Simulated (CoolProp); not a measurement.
A single-stage vapour-compression cycle with the fluid: evaporating at 215.15 K (dew point), condensing at 269.15 K (bubble point), superheat 10 K, subcooling 8 K, compressor efficiency 0.7, no pressure losses. The same conditions are run with several fluids, on thermodynamics alone (safety and materials aside).

The numbers come from the reference Helmholtz-energy equation of state of each fluid (isobutane: Bücker 2006; CH3F (R41): Lemmon 2006; R1123: Akasaka 2020; C2F6 (R116): Lemmon 2006; R507A: Lemmon 2003; R1234yf: Lemmon 2022) in CoolProp. Blends and air are pseudo-pure fits.

```csv
fluid,cooling COP,pressure ratio,discharge temperature (K),refrigerating effect (kJ/kg),volumetric capacity (kJ/m³)
isobutane,2.41,13.0,313.7,319,105
CH3F (R41),2.14,6.60,384.7,367,(withheld)
R1123,2.27,8.07,(withheld),169,913
C2F6 (R116),1.95,6.23,287.8,64.2,1360
R507A,(withheld),9.64,314.0,153,(withheld)
R1234yf,(withheld),11.6,(withheld),147,215
```

Problem. What belongs in the gaps?

Solution. 
- CH3F (R41), volumetric capacity (kJ/m³): 1980
- R1123, discharge temperature (K): 326.2
- R507A, cooling COP: 2.31
- R507A, volumetric capacity (kJ/m³): 473
- R1234yf, cooling COP: 2.35
- R1234yf, discharge temperature (K): 305.3
